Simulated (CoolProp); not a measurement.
A single-stage vapour-compression cycle with the fluid: evaporating at 261.15 K (dew point), condensing at 323.15 K (bubble point), superheat 10 K, subcooling 8 K, compressor efficiency 0.7, no pressure losses. The same conditions are run with several fluids, on thermodynamics alone (safety and materials aside).

Model: reference Helmholtz-energy equation of state of each fluid (R1336mzz(Z): McLinden 2020; CF3OCH3 (HFE-143m): Akasaka 2012; R1132(E): Akasaka 2024; isobutene: Lemmon 2005; R125: Lemmon 2005; hydrogen sulfide: Lemmon 2006), in CoolProp.

| fluid | cooling COP | pressure ratio | discharge temperature (K) | refrigerating effect (kJ/kg) | volumetric capacity (kJ/m³) |
|---|---|---|---|---|---|
| R1336mzz(Z) | 2.38 | 13.4 | 338.2 | 127 | 125 |
| CF3OCH3 (HFE-143m) | 2.27 | 6.86 | 349.8 | 138 | 1060 |
| R1132(E) | 2.12 | 5.46 | 375.8 | 177 | 3060 |
| isobutene | 2.41 | 7.36 | 351.5 | 285 | 609 |
| R125 | 1.90 | 5.63 | 345.0 | 78.4 | 2090 |
| hydrogen sulfide | 2.22 | 4.98 | 447.8 | 376 | 4390 |
